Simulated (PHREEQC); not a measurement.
Part of a PHREEQC output (ion-association model, wateq4f.dat) (species under 1e-09 mol/kgw left out):

```
Initial solution 1.

-----------------------------Solution composition------------------------------

	Elements           Molality       Moles

	Cl                9.200e-04   9.200e-04
	K                 1.900e-02   1.900e-02
	Na                9.692e-02   9.692e-02
	P                 6.700e-02   6.700e-02

----------------------------Description of solution----------------------------

                                       pH  =   7.194      Charge balance
                                       pe  =   4.000
                        Activity of water  =   0.997
                 Ionic strength (mol/kgw)  =   1.577e-01
                       Mass of water (kg)  =   1.000e+00
                 Total alkalinity (eq/kg)  =   4.800e-02
                       Temperature (°C)  =  30.00
                  Electrical balance (eq)  =   1.855e-10
 Percent error, 100*(Cat-|An|)/(Cat+|An|)  =   0.00
                               Iterations  =  10
                                  Total H  = 1.110984e+02
                                  Total O  = 5.577422e+01

----------------------------Distribution of species----------------------------

                                               Log       Log       Log    mole V
   Species          Molality    Activity  Molality  Activity     Gamma  cm³/mol

   OH-             3.113e-07   2.254e-07    -6.507    -6.647    -0.140     (0)
   H+              7.944e-08   6.400e-08    -7.100    -7.194    -0.094      0.00
   H2O             5.551e+01   9.969e-01     1.744    -0.001     0.000     18.09
Cl            9.200e-04
   Cl-             9.200e-04   6.699e-04    -3.036    -3.174    -0.138     (0)
K             1.900e-02
   K+              1.850e-02   1.347e-02    -1.733    -1.871    -0.138     (0)
   KHPO4-          4.977e-04   3.778e-04    -3.303    -3.423    -0.120     (0)
Na            9.692e-02
   Na+             9.429e-02   7.115e-02    -1.026    -1.148    -0.122     (0)
   NaHPO4-         2.629e-03   1.995e-03    -2.580    -2.700    -0.120     (0)
P             6.700e-02
   HPO4-2          4.487e-02   1.438e-02    -1.348    -1.842    -0.494     (0)
   H2PO4-          1.900e-02   1.442e-02    -1.721    -1.841    -0.120     (0)
   NaHPO4-         2.629e-03   1.995e-03    -2.580    -2.700    -0.120     (0)
   KHPO4-          4.977e-04   3.778e-04    -3.303    -3.423    -0.120     (0)
   PO4-3           1.446e-06   1.118e-07    -5.840    -6.952    -1.112     (0)
   H3PO4           1.390e-07   1.441e-07    -6.857    -6.841     0.016     (0)

------------------------------Saturation indices-------------------------------

  Phase               SI** log IAP   log K(303 K,   1 atm)

  H2(g)           -22.39    -25.56   -3.17  H2
  H2O(g)           -1.38     -0.00    1.38  H2O
  Halite           -5.91     -4.32    1.59  NaCl
  O2(g)           -36.75    -39.68   -2.93  O2

**For a gas, SI = log10(fugacity). Fugacity = pressure * phi / 1 atm.
  For ideal gases, phi = 1.
```

### Question
What share of the Na does its main species hold, and what mean charge does dissolved Na carry?

### Answer
Na+ holds 97 % of the Na; over all its species the charge per Na is 0.95.

Precipitation was switched off in this run. Complexes and solids missing from the database can't appear. H3PO4, which wateq4f.dat lacks, is added to it with the constant of phreeqc.dat. Rows of some solids may be left out of the saturation table. The pe isn't typed and stays at its default of 4, so the indices of metals, sulfur and redox gases mean little.
